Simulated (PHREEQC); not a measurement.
0.2 mol of Pyrite (FeS2) reacts with 1 kg of water holding 0.00027 mol/kgw NaHCO3 at 25 °C by the database's rate law, with log area 1.5 (m² per mol), exponents 0.67, 0.5 (O2) and -0.11 (H+). Oxygen alone is held at its pressure in air (log pO2 = -0.68). The system is closed to CO2. The run lets Goethite precipitate or redissolve, and no other solid.

The numbers come from PHREEQC with the ion-association model, phreeqc.dat.

| time (s) | pH | dissolved Fe (mol/kgw) | dissolved S (mol/kgw) | Goethite (mol) |
|---|---|---|---|---|
| 18750 | 5.30 | 1.15e-12 | 0.000126 | 6.32e-5 |
| 37500 | 3.89 | 4.07e-11 | 0.000201 | 0.000101 |
| 56250 | 3.60 | 1.06e-10 | 0.000266 | 0.000133 |
| 75000 | 3.44 | 1.98e-10 | 0.000327 | 0.000163 |
| 112500 | 3.24 | 4.79e-10 | 0.000443 | 0.000221 |
| 131200 | 3.17 | 6.79e-10 | 0.000499 | 0.000249 |
| 150000 | 3.11 | 9.28e-10 | 0.000554 | 0.000277 |
| 168800 | 3.06 | 1.23e-9 | 0.000608 | 0.000304 |
| 187500 | 3.02 | 1.59e-9 | 0.000662 | 0.000331 |
| 206200 | 2.98 | 2.02e-9 | 0.000715 | 0.000358 |
| 243800 | 2.91 | 3.10e-9 | 0.000820 | 0.000410 |
| 262500 | 2.88 | 3.77e-9 | 0.000872 | 0.000436 |
| 281200 | 2.85 | 4.53e-9 | 0.000923 | 0.000462 |
| 300000 | 2.83 | 5.39e-9 | 0.000974 | 0.000487 |

Goethite from the start (pH 5.30).
